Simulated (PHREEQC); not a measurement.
Part of a PHREEQC output (ion-association model, wateq4f.dat) (species under 1e-09 mol/kgw left out):

```
Initial solution 1.

-----------------------------Solution composition------------------------------

	Elements           Molality       Moles

	As(3)             2.200e-02   2.200e-02
	C(4)              6.800e-03   6.800e-03
	N(-3)             1.600e-02   1.600e-02
	Na                2.880e-02   2.880e-02
	S(-2)             1.600e-02   1.600e-02

----------------------------Description of solution----------------------------

                                       pH  =  10.044      Charge balance
                                       pe  =   4.000
                        Activity of water  =   0.999
                 Ionic strength (mol/kgw)  =   3.330e-02
                       Mass of water (kg)  =   1.000e+00
                 Total alkalinity (eq/kg)  =   4.480e-02
                       Total CO2 (mol/kg)  =   6.800e-03
                       Temperature (°C)  =  25.00
                  Electrical balance (eq)  =  -7.148e-12
 Percent error, 100*(Cat-|An|)/(Cat+|An|)  =  -0.00
                               Iterations  =   8
                                  Total H  = 1.111120e+02
                                  Total O  = 5.557701e+01

----------------------------Distribution of species----------------------------

                                               Log       Log       Log    mole V
   Species          Molality    Activity  Molality  Activity     Gamma  cm³/mol

   OH-             1.320e-04   1.106e-04    -3.879    -3.956    -0.077     (0)
   H2O             5.551e+01   9.988e-01     1.744    -0.001     0.000     18.07
As(3)         2.200e-02
   H2AsO3-         1.277e-02   1.078e-02    -1.894    -1.968    -0.074     (0)
   AsS(OH)(HS)-    7.867e-03   6.672e-03    -2.104    -2.176    -0.072     (0)
   H3AsO3          1.365e-03   1.376e-03    -2.865    -2.861     0.003     (0)
   HAsO3-2         4.686e-07   2.379e-07    -6.329    -6.624    -0.294     (0)
   As3S4(HS)2-     4.552e-09   3.860e-09    -8.342    -8.413    -0.072     (0)
C(4)          6.800e-03
   HCO3-           3.264e-03   2.776e-03    -2.486    -2.557    -0.070     (0)
   CO3-2           2.752e-03   1.440e-03    -2.560    -2.842    -0.281     (0)
   NaCO3-          7.473e-04   6.356e-04    -3.126    -3.197    -0.070     (0)
   NaHCO3          3.672e-05   3.700e-05    -4.435    -4.432     0.003     (0)
   CO2             5.605e-07   5.648e-07    -6.251    -6.248     0.003     (0)
N(-3)         1.600e-02
   NH3             1.347e-02   1.347e-02    -1.871    -1.871     0.000     (0)
   NH4+            2.531e-03   2.136e-03    -2.597    -2.670    -0.074     (0)
Na            2.880e-02
   Na+             2.802e-02   2.370e-02    -1.553    -1.625    -0.073     (0)
   NaCO3-          7.473e-04   6.356e-04    -3.126    -3.197    -0.070     (0)
   NaHCO3          3.672e-05   3.700e-05    -4.435    -4.432     0.003     (0)
S(-2)         1.600e-02
   AsS(OH)(HS)-    7.867e-03   6.672e-03    -2.104    -2.176    -0.072     (0)
   HS-             2.643e-04   2.214e-04    -3.578    -3.655    -0.077     (0)
   S-2             5.721e-07   2.958e-07    -6.243    -6.529    -0.286     (0)
   H2S             1.737e-07   1.750e-07    -6.760    -6.757     0.003     (0)
   As3S4(HS)2-     4.552e-09   3.860e-09    -8.342    -8.413    -0.072     (0)

------------------------------Saturation indices-------------------------------

  Phase               SI** log IAP   log K(298 K,   1 atm)

  Arsenolite       -4.34     -5.72   -1.38  As2O3
  As2S3(am)        -1.92    -46.82  -44.90  As2S3
  As_native       -32.46    -44.99  -12.53  As
  Claudetite       -4.38     -5.72   -1.34  As2O3
  CO2(g)           -4.78     -6.25   -1.47  CO2
  H2(g)           -28.09    -31.24   -3.15  H2
  H2O(g)           -1.51     -0.00    1.51  H2O
  H2S(g)           -5.76     -6.76   -1.00  H2S
  Nahcolite        -3.63     -4.18   -0.55  NaHCO3
  Natron           -4.79     -6.10   -1.31  Na2CO3:10H2O
  NH3(g)           -3.64     -1.87    1.77  NH3
  O2(g)           -27.01    -29.91   -2.89  O2
  Orpiment         -0.52    -46.82  -46.30  As2S3
  Realgar         -10.66    -30.60  -19.94  AsS
  Sulfur           16.50      1.47  -15.03  S
  Thermonatrite    -6.22     -6.09    0.12  Na2CO3:H2O
  Trona            -9.48    -10.27   -0.80  NaHCO3:Na2CO3:2H2O

**For a gas, SI = log10(fugacity). Fugacity = pressure * phi / 1 atm.
  For ideal gases, phi = 1.
```

Problem. What share of the C does its main species hold, and what mean charge does dissolved C carry?

Solution. HCO3- holds 48 % of the C; over all its species the charge per C is -1.40.

Precipitation was switched off in this run. The polysulfide entries of wateq4f.dat were taken out for this run. Rows of some solids may be left out of the saturation table. The pe isn't typed and stays at its default of 4, so the indices of metals, sulfur and redox gases mean little.
